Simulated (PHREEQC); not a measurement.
Part of a PHREEQC output (ion-association model, phreeqc.dat) (species under 1e-09 mol/kgw left out):

```
Initial solution 1.

-----------------------------Solution composition------------------------------

	Elements           Molality       Moles

	Al                2.600e-02   2.600e-02
	C(4)              6.700e-02   6.700e-02
	Cl                7.800e-02   7.800e-02
	K                 2.100e-01   2.100e-01
	Na                1.340e-01   1.340e-01

----------------------------Description of solution----------------------------

                                       pH  =  12.681      Charge balance
                                       pe  =   4.000
    Specific Conductance (µS/cm,  30°C)  = 43527
                        Density (g/cm³)  =   1.01483
                               Volume (L)  =   1.00742
                        Activity of water  =   0.990
                 Ionic strength (mol/kgw)  =   3.585e-01
                       Mass of water (kg)  =   1.000e+00
                 Total alkalinity (eq/kg)  =   3.440e-01
                       Total CO2 (mol/kg)  =   6.700e-02
                       Temperature (°C)  =  30.00
                  Electrical balance (eq)  =   1.848e-12
 Percent error, 100*(Cat-|An|)/(Cat+|An|)  =   0.00
                               Iterations  =  13
                                  Total H  = 1.112226e+02
                                  Total O  = 5.591728e+01

----------------------------Distribution of species----------------------------

                                               Log       Log       Log    mole V
   Species          Molality    Activity  Molality  Activity     Gamma  cm³/mol

   OH-             1.061e-01   6.971e-02    -0.974    -1.157    -0.182     -3.00
   H2O             5.551e+01   9.899e-01     1.744    -0.004     0.000     18.09
Al            2.600e-02
   Al(OH)4-        2.600e-02   1.785e-02    -1.585    -1.748    -0.163     (0)
   Al(OH)3         1.704e-09   1.851e-09    -8.769    -8.733     0.036     (0)
C(4)          6.700e-02
   CO3-2           4.070e-02   1.030e-02    -1.390    -1.987    -0.597     -2.67
   NaCO3-          2.624e-02   1.913e-02    -1.581    -1.718    -0.137      1.64
   HCO3-           5.874e-05   4.166e-05    -4.231    -4.380    -0.149     26.35
   NaHCO3          1.633e-06   1.773e-06    -5.787    -5.751     0.036      1.80
Cl            7.800e-02
   Cl-             7.800e-02   5.232e-02    -1.108    -1.281    -0.173     18.73
K             2.100e-01
   K+              2.100e-01   1.397e-01    -0.678    -0.855    -0.177      9.62
Na            1.340e-01
   Na+             1.078e-01   7.783e-02    -0.968    -1.109    -0.141     -0.53
   NaCO3-          2.624e-02   1.913e-02    -1.581    -1.718    -0.137      1.64
   NaHCO3          1.633e-06   1.773e-06    -5.787    -5.751     0.036      1.80

------------------------------Saturation indices-------------------------------

  Phase               SI** log IAP   log K(303 K,   1 atm)

  Al(OH)3(a)       -2.75      7.73   10.48  Al(OH)3
  CO2(g)           -9.20    -10.73   -1.52  CO2
  Gibbsite         -0.10      7.73    7.83  Al(OH)3
  H2(g)           -33.42    -36.53   -3.11  H2
  H2O(g)           -1.38     -0.00    1.38  H2O
  Halite           -3.96     -2.39    1.57  NaCl
  O2(g)           -14.81    -17.74   -2.93  O2
  Sylvite          -3.06     -2.14    0.92  KCl

**For a gas, SI = log10(fugacity). Fugacity = pressure * phi / 1 atm.
  For ideal gases, phi = 1.
```

Question: What share of the C does its main species hold, and what mean charge does dissolved C carry?

Answer: CO3-2 holds 61 % of the C; over all its species the charge per C is -1.61.

No solid was allowed to form. Rows of some solids may be left out of the saturation table. The pe isn't typed and stays at its default of 4, so the indices of metals, sulfur and redox gases mean little. The printed conductance leaves out ions that have no diffusion coefficient in the database.
